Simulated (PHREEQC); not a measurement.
Na2CO3 is added in steps, without added water, to 1 kg of water holding 0.013 mol Al2(SO4)3, 0.00022 mol NiCl2, 0.00014 mol NaHCO3 and 3.6e-05 mol Na2SO4, at 25 °C. Oxygen alone is held at its pressure in air (log pO2 = -0.68). The system is closed to CO2. Nothing may precipitate in this run.

Base run: PHREEQC, ion-association model, wateq4f.dat. Each further column changes one thing. The table gives pH.

| Na2CO3 added (mol) | base | diluted 5-fold with water | NiCl2 left out | solids may form |
|---|---|---|---|---|
| 0 | 4.14 | [?] | 4.15 | 3.73 |
| 0.02125 | 5.92 | 8.38 | 5.92 | [?] |
| 0.0425 | 6.22 | 9.86 | 6.22 | [?] |
| 0.06375 | 6.48 | [?] | 6.48 | 6.73 |
| 0.085 | 6.86 | [?] | 6.87 | 8.64 |
| 0.1062 | 8.12 | 10.28 | 8.16 | 9.20 |
| 0.1275 | 8.95 | 10.33 | 8.96 | [?] |
| 0.1487 | 9.20 | 10.38 | 9.21 | [?] |
| 0.17 | 9.34 | 10.42 | 9.35 | 9.62 |

### Question
What belongs in the gaps?

### Answer

- 0, diluted 5-fold with water: 4.16
- 0.02125, solids may form: 3.98
- 0.0425, solids may form: 5.52
- 0.06375, diluted 5-fold with water: 10.08
- 0.085, diluted 5-fold with water: 10.20
- 0.1275, solids may form: 9.41
- 0.1487, solids may form: 9.53

In at least one series the solution becomes supersaturated in solids that the run did not let form, among them Boehmite, Basaluminite. The database's nickel carbonate constants are estimates that later reviews lower a good deal. Solids allowed in the column 'solids may form': Boehmite, Ni(OH)2, NiCO3, Ni4(OH)6SO4, Basaluminite, Halite, Mirabilite, Morenosite, Nahcolite, Natron.
